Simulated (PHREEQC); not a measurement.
PHREEQC input (ion-association model with the Davies equation for every ion, wateq4f.dat):

```
SOLUTION 1
  temp 66
  units mol/kgw
  pH 7 charge
  S(6) 0.51
  Ni 0.51
  B 8.1e-05
END
```

Output (species under 1e-10 mol/kgw left out):

```
Initial solution 1.

-----------------------------Solution composition------------------------------

	Elements           Molality       Moles

	B                 8.100e-05   8.100e-05
	Ni                5.100e-01   5.100e-01
	S(6)              5.100e-01   5.100e-01

----------------------------Description of solution----------------------------

                                       pH  =   5.613      Charge balance
                                       pe  =   4.000
                        Activity of water  =   0.989
                 Ionic strength (mol/kgw)  =   5.897e-01
                       Mass of water (kg)  =   1.000e+00
                 Total alkalinity (eq/kg)  =  -7.878e-14
                       Temperature (°C)  =  66.00
                  Electrical balance (eq)  =  -2.143e-10
 Percent error, 100*(Cat-|An|)/(Cat+|An|)  =  -0.00
                               Iterations  =   9
                                  Total H  = 1.110128e+02
                                  Total O  = 5.754650e+01

----------------------------Distribution of species----------------------------

                                               Log       Log       Log    mole V
   Species          Molality    Activity  Molality  Activity     Gamma  cm³/mol

   H+              3.386e-06   2.439e-06    -5.470    -5.613    -0.142      0.00
   OH-             7.123e-08   5.131e-08    -7.147    -7.290    -0.142     (0)
   H2O             5.551e+01   9.889e-01     1.744    -0.005     0.000     18.38
B             8.100e-05
   H3BO3           8.094e-05   9.271e-05    -4.092    -4.033     0.059     (0)
   H2BO3-          5.861e-08   4.222e-08    -7.232    -7.374    -0.142     (0)
Ni            5.100e-01
   NiSO4           3.602e-01   4.126e-01    -0.443    -0.384     0.059     (0)
   Ni+2            1.474e-01   3.971e-02    -0.831    -1.401    -0.570     (0)
   Ni(SO4)2-2      2.357e-03   6.349e-04    -2.628    -3.197    -0.570     (0)
   NiOH+           3.888e-05   2.801e-05    -4.410    -4.553    -0.142     (0)
   Ni(OH)2         5.697e-10   6.526e-10    -9.244    -9.185     0.059     (0)
S(6)          5.100e-01
   NiSO4           3.602e-01   4.126e-01    -0.443    -0.384     0.059     (0)
   SO4-2           1.451e-01   3.908e-02    -0.838    -1.408    -0.570     (0)
   Ni(SO4)2-2      2.357e-03   6.349e-04    -2.628    -3.197    -0.570     (0)
   HSO4-           3.562e-05   2.566e-05    -4.448    -4.591    -0.142     (0)

------------------------------Saturation indices-------------------------------

  Phase               SI** log IAP   log K(339 K,   1 atm)

  Bunsenite        -0.51      9.82   10.33  NiO
  H2(g)           -19.23    -22.53   -3.31  H2
  H2O(g)           -0.58     -0.00    0.58  H2O
  Morenosite       -0.74     -2.84   -2.10  NiSO4:7H2O
  Ni(OH)2          -3.68      9.81   13.50  Ni(OH)2
  Ni4(OH)6SO4      -5.37     26.63   32.00  Ni4(OH)6SO4
  O2(g)           -32.61    -35.70   -3.08  O2
  Retgersite       -0.90     -2.84   -1.94  NiSO4:6H2O

**For a gas, SI = log10(fugacity). Fugacity = pressure * phi / 1 atm.
  For ideal gases, phi = 1.
```

No solid was allowed to form. At this temperature some constants are extrapolated from 25 °C, and those without enthalpy data are left unchanged. Rows of some solids may be left out of the saturation table. The pe isn't typed and stays at its default of 4, so the indices of metals, sulfur and redox gases mean little. Solids whose constants lack an enthalpy keep their 25 °C log K in the table.
